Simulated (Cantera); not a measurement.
Predominance diagram of Sr at 1400 K against the partial pressures of O2 and F2 (log10, bar). Standard-state values (1 bar) from the NASA 1993 polynomials, evaluated with Cantera. Candidates: Sr(l), SrF2(s), SrO(s). Only these pure phases compete in this equilibrium. Not in the tables: the peroxide, oxide halides.

```
log p(F2) \ log p(O2)
        columns: -27, -25.3, -23.6, -21.9, -20.2, -18.6, -16.9, -15.2, -13.5, -11.8, -10.1, -8.4, -6.8, -5.1, -3.4, -1.7, 0
      0  A A A A A A A A A A A A A A A A A
   -2.9  A A A A A A A A A A A A A A A A A
   -5.8  A A A A A A A A A A A A A A A A A
   -8.6  A A A A A A A A A A A A A A A A A
  -11.5  A A A A A A A A A A A A A A A A A
  -14.4  A A A A A A A A A A A A A A A A A
  -17.2  A A A A A A A A A A A A A A A A A
  -20.1  A A A A A A A A A A A A A A A A B
    -23  A A A A A A A A A A A A A B B B B
```

A: SrF2(s); B: SrO(s).
